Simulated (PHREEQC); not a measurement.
PHREEQC input (Pitzer model, pitzer.dat):

```
SOLUTION 1
  temp 25
  units mol/kgw
  pH 7 charge
  K 3
  B 0.012
  Na 5.406
  Cl 5.4
  Ca 0.02
END
```

Output (species under 1e-10 mol/kgw left out):

```
Initial solution 1.

-----------------------------Solution composition------------------------------

	Elements           Molality       Moles

	B                 1.200e-02   1.200e-02
	Ca                2.000e-02   2.000e-02
	Cl                5.400e+00   5.400e+00
	K                 3.000e+00   3.000e+00
	Na                5.406e+00   5.406e+00

----------------------------Description of solution----------------------------

                                       pH  =  14.713      Charge balance
                                       pe  =   4.000
    Specific Conductance (µS/cm,  25°C)  = 389643
                        Density (g/cm³)  =   1.25348
                               Volume (L)  =   1.18580
                        Activity of water  =   0.670
                 Ionic strength (mol/kgw)  =   8.466e+00
                       Mass of water (kg)  =   1.000e+00
                 Total alkalinity (eq/kg)  =   3.046e+00
                       Temperature (°C)  =  25.00
                  Electrical balance (eq)  =   6.345e-12
 Percent error, 100*(Cat-|An|)/(Cat+|An|)  =   0.00
                               Iterations  =  27
                         Gamma iterations  =   6
                      Osmotic coefficient  =   1.31985
                         Density of water  =   0.99704
                                  Total H  = 1.140944e+02
                                  Total O  = 5.858822e+01

----------------------------Distribution of species----------------------------

                                                    MacInnes  MacInnes
                                MacInnes       Log       Log       Log    mole V
   Species          Molality    Activity  Molality  Activity     Gamma  cm³/mol

   OH-             3.034e+00   3.502e+00     0.482     0.544     0.062      7.83
   H2O             5.551e+01   6.695e-01     1.744    -0.174     0.000     18.07
B             1.200e-02
   B(OH)4-         1.193e-02   1.852e-03    -1.923    -2.732    -0.809     (0)
   CaB(OH)4+       6.875e-05   7.192e-05    -4.163    -4.143     0.020     (0)
   B(OH)3          2.297e-08   9.282e-09    -7.639    -8.032    -0.393     39.23
Ca            2.000e-02
   Ca+2            1.993e-02   8.692e-04    -1.700    -3.061    -1.360    -13.34
   CaB(OH)4+       6.875e-05   7.192e-05    -4.163    -4.143     0.020     (0)
Cl            5.400e+00
   Cl-             5.400e+00   3.646e+00     0.732     0.562    -0.171     20.42
K             3.000e+00
   K+              3.000e+00   3.313e+00     0.477     0.520     0.043     13.19
Na            5.406e+00
   Na+             5.406e+00   7.568e+00     0.733     0.879     0.146      1.75

------------------------------Saturation indices-------------------------------

  Phase               SI** log IAP   log K(298 K,   1 atm)

  Borax           -14.28     -1.82   12.46  Na2(B4O5(OH)4):8H2O
  Boric_acid,s     -8.00     -8.03   -0.03  B(OH)3
  H2O(g)           -1.68     -0.17    1.50  H2O
  Halite           -0.14      1.44    1.58  NaCl
  K2B4O7:4H2O     -15.39     -1.49   13.91  K2B4O7:4H2O
  KB5O8:4H2O      -29.08    -24.41    4.67  KB5O8:4H2O
  NaB5O8:5H2O     -30.12    -24.22    5.89  NaB5O8:5H2O
  NaBO2:4H2O       -2.53      7.04    9.57  NaBO2:4H2O
  Portlandite       3.22     -1.97   -5.19  Ca(OH)2
  Sylvite           0.18      1.08    0.90  KCl

**For a gas, SI = log10(fugacity). Fugacity = pressure * phi / 1 atm.
  For ideal gases, phi = 1.
```

No solid was allowed to form. The solution is supersaturated, for example in Portlandite, Sylvite, so a real one may precipitate; this is no full list. In brines, pH and single-ion activities rest on the MacInnes convention. Rows of some solids may be left out of the saturation table. The pe isn't typed and stays at its default of 4, so the indices of metals, sulfur and redox gases mean little.
